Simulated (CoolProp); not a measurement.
CHF3 (R23) at 451.74 K and 0.713 MPa flows at 0.86 m/s in a round tube of 12.7 mm bore and 15 µm roughness, fully developed (64/Re and Nu = 3.66 if laminar; Colebrook and Gnielinski if turbulent). Each further row changes one setting.

Values from CoolProp's reference Helmholtz-energy equation of state, Penoncello 2003.

```json
[
 {"case": "as stated", "Reynolds number": "6770", "Darcy friction factor": "0.0358", "pressure drop (Pa/m)": "14.0", "heat-transfer coefficient (W/(m² K))": "44.0", "mass flow (kg/h)": "5.27"},
 {"case": "velocity 1.72 m/s", "Reynolds number": "13500", "Darcy friction factor": "0.0306", "pressure drop (Pa/m)": "47.8", "heat-transfer coefficient (W/(m² K))": "81.3", "mass flow (kg/h)": "10.5"},
 {"case": "diameter 25.4 mm", "Reynolds number": "13500", "Darcy friction factor": "0.0296", "pressure drop (Pa/m)": "5.79", "heat-transfer coefficient (W/(m² K))": "39.3", "mass flow (kg/h)": "21.1"}
]
```

Viscosity comes from a separate model (Shan 2000). Thermal conductivity comes from a separate model (Shan 2000).
